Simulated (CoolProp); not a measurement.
R1123 at 298.15 K and 0.41 MPa is compressed adiabatically to 1.45 MPa with isentropic efficiency 0.8. Each further row changes one setting.

Values from CoolProp's reference Helmholtz-energy equation of state, Akasaka 2020.

```json
[
 {"case": "as stated", "work (kJ/kg)": "___", "final temperature (K)": "___", "final density (kg/m³)": "___"},
 {"case": "efficiency 1", "work (kJ/kg)": "___", "final temperature (K)": "___", "final density (kg/m³)": "45.3"},
 {"case": "efficiency 0.65", "work (kJ/kg)": "___", "final temperature (K)": "___", "final density (kg/m³)": "___"}
]
```

### Question
Complete the blanks.

### Answer

- as stated, work (kJ/kg): 48.1
- as stated, final temperature (K): 359.6
- as stated, final density (kg/m³): 43.7
- efficiency 1, work (kJ/kg): 38.5
- efficiency 1, final temperature (K): 350.1
- efficiency 0.65, work (kJ/kg): 59.3
- efficiency 0.65, final temperature (K): 370.5
- efficiency 0.65, final density (kg/m³): 41.9
